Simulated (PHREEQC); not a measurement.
# Ultrapure water in contact with air or piping: speciation

A made-up water analysis in mmol/kgw, 20 °C, pH 6.35, pe 9.2: Na 0.000449; K 0.000113; Ca 0.000203; Mg 0.000343; Cl 0.000113; S(6) 0.00061; Alkalinity (meq/kgw) 0.000377; Zn 3.17e-05; F 6.29e-06; Br 1.89e-07; O(0) (counted as O atoms) 2.85e-06; Si 1.58e-05.

Valence states are taken as typed.

Model: ion-association model, phreeqc.dat, run in PHREEQC.

Task: Give the saturation index SI = log(IAP/K) of Chalcedony (SiO2), Quartz (SiO2), SiO2(a) (SiO2), before anything precipitates. Which could form?

Result: Chalcedony -4.19; Quartz -3.75; SiO2(a) -5.05. All of them are undersaturated.

SiF6-2 is the database's only silicon fluoride.

A positive SI says that a solid can form, not how fast.
